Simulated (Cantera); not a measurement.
Source: NASA polynomial tables (part measured, part estimated), evaluated in Cantera. Values are per mole of reaction as written; species without (g) are pure solids or liquids, kept so even where they would boil at 1 bar. NbO: taken at fixed stoichiometry.

6 NbO2(g) + 2 NH3(g) ⇌ 6 NbO + 6 OH(g) + N2(g)

```
T (K)  ΔH° (kJ)  ΔS° (J/K)  ΔG° (kJ)  log10 K  condensed phases
-----  --------  ---------  --------  -------  ----------------
300      -989.8     -452.0    -854.2   148.72            NbO(s)
1975     -833.3     -274.7    -290.9     7.69            NbO(s)
2075          ?          ?         ?        ?            NbO(s)
2175     -808.9     -262.9    -237.1     5.69            NbO(s)
2275     -283.9      -25.4    -226.2     5.19            NbO(l)
2375     -270.9      -19.8    -223.9     4.92            NbO(l)
2475          ?          ?         ?        ?            NbO(l)
```

Some entries are withheld; supply them.


- 2075, ΔH° (kJ): -821.4
- 2075, ΔS° (J/K): -268.8
- 2075, ΔG° (kJ): -263.7
- 2075, log10 K: 6.64
- 2475, ΔH° (kJ): -257.9
- 2475, ΔS° (J/K): -14.4
- 2475, ΔG° (kJ): -222.2
- 2475, log10 K: 4.69
